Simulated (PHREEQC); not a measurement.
Part of a PHREEQC output (ion-association model, wateq4f.dat) (species under 1e-09 mol/kgw left out):

```
Initial solution 1.

-----------------------------Solution composition------------------------------

	Elements           Molality       Moles

	K                 2.100e-01   2.100e-01
	N(5)              1.800e-02   1.800e-02
	P                 2.100e-01   2.100e-01
	Si                4.200e-05   4.200e-05

----------------------------Description of solution----------------------------

                                       pH  =   3.073      Charge balance
                                       pe  =   4.000
                        Activity of water  =   0.993
                 Ionic strength (mol/kgw)  =   2.111e-01
                       Mass of water (kg)  =   1.000e+00
                 Total alkalinity (eq/kg)  =  -1.800e-02
                       Temperature (°C)  =  25.00
                  Electrical balance (eq)  =   3.426e-17
 Percent error, 100*(Cat-|An|)/(Cat+|An|)  =   0.00
                               Iterations  =  11
                                  Total H  = 1.114506e+02
                                  Total O  = 5.640038e+01

----------------------------Distribution of species----------------------------

                                               Log       Log       Log    mole V
   Species          Molality    Activity  Molality  Activity     Gamma  cm³/mol

   H+              1.062e-03   8.445e-04    -2.974    -3.073    -0.099      0.00
   H2O             5.551e+01   9.925e-01     1.744    -0.003     0.000     18.07
K             2.100e-01
   K+              2.100e-01   1.486e-01    -0.678    -0.828    -0.150     (0)
   KHPO4-          4.111e-06   3.054e-06    -5.386    -5.515    -0.129     (0)
N(5)          1.800e-02
   NO3-            1.800e-02   1.242e-02    -1.745    -1.906    -0.161     (0)
P             2.100e-01
   H2PO4-          1.930e-01   1.434e-01    -0.714    -0.844    -0.129     (0)
   H3PO4           1.698e-02   1.782e-02    -1.770    -1.749     0.021     (0)
   HPO4-2          3.606e-05   1.054e-05    -4.443    -4.977    -0.534     (0)
   KHPO4-          4.111e-06   3.054e-06    -5.386    -5.515    -0.129     (0)
Si            4.200e-05
   H4SiO4          4.200e-05   4.409e-05    -4.377    -4.356     0.021     (0)

------------------------------Saturation indices-------------------------------

  Phase               SI** log IAP   log K(298 K,   1 atm)

  Chalcedony       -0.80     -4.35   -3.55  SiO2
  Cristobalite     -0.76     -4.35   -3.59  SiO2
  H2(g)           -14.15    -17.30   -3.15  H2
  H2O(g)           -1.51     -0.00    1.51  H2O
  O2(g)           -54.90    -57.79   -2.89  O2
  Quartz           -0.37     -4.35   -3.98  SiO2
  Silicagel        -1.33     -4.35   -3.02  SiO2
  SiO2(a)          -1.64     -4.35   -2.71  SiO2

**For a gas, SI = log10(fugacity). Fugacity = pressure * phi / 1 atm.
  For ideal gases, phi = 1.
```

**Question.** What share of the P does its main species hold, and what mean charge does dissolved P carry?

**Answer.** H2PO4- holds 92 % of the P; over all its species the charge per P is -0.92.

Precipitation was switched off in this run. Complexes and solids missing from the database can't appear. H3PO4, which wateq4f.dat lacks, is added to it with the constant of phreeqc.dat. Rows of some solids may be left out of the saturation table. The pe isn't typed and stays at its default of 4, so the indices of metals, sulfur and redox gases mean little.
